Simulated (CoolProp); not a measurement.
A single-stage vapour-compression cycle with the fluid: evaporating at 231.15 K (dew point), condensing at 273.15 K (bubble point), superheat 10 K, subcooling 2 K, compressor efficiency 0.65, no pressure losses. The same conditions are run with several fluids, on thermodynamics alone (safety and materials aside).

Computed with CoolProp (reference Helmholtz-energy equation of state of each fluid (R143a: Lemmon and Jacobsen 2000; isobutane: Bücker 2006; R134a: Tillner-Roth 1994; R1123: Akasaka 2020; vinyl chloride: Thol 2022; R404A: Lemmon 2003)). Blends and air are pseudo-pure fits.

```csv
fluid,cooling COP,pressure ratio,discharge temperature (K),refrigerating effect (kJ/kg),volumetric capacity (kJ/m³)
R143a,2.98,4.80,313.7,175,997
isobutane,3.11,6.06,309.0,317,241
R134a,___,___,___,183,___
R1123,2.91,___,318.5,163,1770
vinyl chloride,3.08,6.41,365.2,326,277
R404A,2.91,5.11,___,153,931
```

What belongs in the gaps?


- R134a, cooling COP: 3.06
- R134a, pressure ratio: 6.36
- R134a, discharge temperature (K): 319.4
- R134a, volumetric capacity (kJ/m³): 438
- R1123, pressure ratio: 4.36
- R404A, discharge temperature (K): 311.3
